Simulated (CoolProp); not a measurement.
A single-stage vapour-compression cycle with the fluid: evaporating at 275.15 K (dew point), condensing at 314.15 K (bubble point), superheat 8 K, subcooling 2 K, compressor efficiency 0.6, no pressure losses. The same conditions are run with several fluids, on thermodynamics alone (safety and materials aside).

Model: reference Helmholtz-energy equation of state of each fluid (R1234yf: Lemmon 2022; isopentane: Lemmon 2006; n-perfluorobutane: Gao 2022; cyclopentane: Gedanitz 2015; isobutane: Bücker 2006; sulfur dioxide: Gao 2016), in CoolProp.

```json
[
 {"fluid": "R1234yf", "cooling COP": "3.38", "pressure ratio": "3.09", "discharge temperature (K)": "331.3", "refrigerating effect (kJ/kg)": "119", "volumetric capacity (kJ/m³)": "?"},
 {"fluid": "isopentane", "cooling COP": "3.70", "pressure ratio": "4.15", "discharge temperature (K)": "?", "refrigerating effect (kJ/kg)": "292", "volumetric capacity (kJ/m³)": "?"},
 {"fluid": "n-perfluorobutane", "cooling COP": "3.11", "pressure ratio": "3.65", "discharge temperature (K)": "314.1", "refrigerating effect (kJ/kg)": "60.9", "volumetric capacity (kJ/m³)": "?"},
 {"fluid": "cyclopentane", "cooling COP": "3.84", "pressure ratio": "?", "discharge temperature (K)": "357.5", "refrigerating effect (kJ/kg)": "365", "volumetric capacity (kJ/m³)": "172"},
 {"fluid": "isobutane", "cooling COP": "3.60", "pressure ratio": "3.24", "discharge temperature (K)": "333.6", "refrigerating effect (kJ/kg)": "276", "volumetric capacity (kJ/m³)": "?"},
 {"fluid": "sulfur dioxide", "cooling COP": "3.64", "pressure ratio": "3.85", "discharge temperature (K)": "?", "refrigerating effect (kJ/kg)": "?", "volumetric capacity (kJ/m³)": "1580"}
]
```

Question: Fill in the missing entries.

Answer: 
- R1234yf, volumetric capacity (kJ/m³): 2140
- isopentane, discharge temperature (K): 332.1
- isopentane, volumetric capacity (kJ/m³): 343
- n-perfluorobutane, volumetric capacity (kJ/m³): 769
- cyclopentane, pressure ratio: 4.89
- isobutane, volumetric capacity (kJ/m³): 1210
- sulfur dioxide, discharge temperature (K): 424.6
- sulfur dioxide, refrigerating effect (kJ/kg): 333

The compression ends wet for: n-perfluorobutane.
